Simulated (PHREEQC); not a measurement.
Make-up at 25 °C: 0.01 mol ZnSO4 and 0.026 mol MnSO4 per kg of water. Closed to the air; pH follows from the charge balance.

All values are PHREEQC results (ion-association model, phreeqc.dat), not measurements.

Problem. Give the saturation index SI = log(IAP/K) of Zn(OH)2(e) (Zn(OH)2), Pyrochroite (Mn(OH)2), before anything precipitates. Which could form?

Solution. Zn(OH)2(e) -2.34; Pyrochroite -5.53. All of them are undersaturated. (pH 5.92.)
